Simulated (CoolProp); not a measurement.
A single-stage vapour-compression cycle with 1-butene: evaporating at 274.15 K (dew point), condensing at 333.15 K (bubble point), superheat 5 K, subcooling 2 K, compressor efficiency 0.85, no pressure losses. Each further row changes one setting.

Computed with CoolProp (reference Helmholtz-energy equation of state, Lemmon 2005). It is a short technical equation, of lower accuracy than the large ones.

```tsv
case	cooling COP	pressure ratio	discharge temperature (K)	refrigerating effect (kJ/kg)	volumetric capacity (kJ/m³)
as stated	3.06	5.70	344.3	259	878
evaporating temperature 279.15 K	3.48	4.77	343.1	265	1060
condensing temperature 328.15 K	3.45	5.05	339.4	272	920
subcooling 7 K	3.20	5.70	344.3	272	920
superheat 15 K	3.10	5.70	354.2	275	893
compressor efficiency 0.75	2.70	5.70	350.2	259	878
```
